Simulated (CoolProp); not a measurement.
The fluid at 420.76 K and 0.448 MPa (liquid) is heated at constant pressure to 545.3 K. The same conditions are run with several fluids, on thermodynamics alone (safety and materials aside).

Computed with CoolProp (reference Helmholtz-energy equation of state of each fluid (dodecamethylpentasiloxane (MD3M): Thol 2019; decamethyltetrasiloxane (MD2M): Thol 2017; n-dodecane: Lemmon 2004; n-undecane: Aleksandrov 2011; n-octane: Beckmüller 2019)).

Rank dodecamethylpentasiloxane (MD3M), decamethyltetrasiloxane (MD2M), n-dodecane, n-undecane, n-octane by heat (kJ/kg), highest first.

n-octane (588), n-undecane (578), n-dodecane (366), decamethyltetrasiloxane (MD2M) (363), dodecamethylpentasiloxane (MD3M) (263)

| fluid | final phase | final density (kg/m³) |
|---|---|---|
| dodecamethylpentasiloxane (MD3M) | liquid | 598 |
| decamethyltetrasiloxane (MD2M) | gas | 39.3 |
| n-dodecane | liquid | 537 |
| n-undecane | gas | 18.9 |
| n-octane | gas | 12.3 |
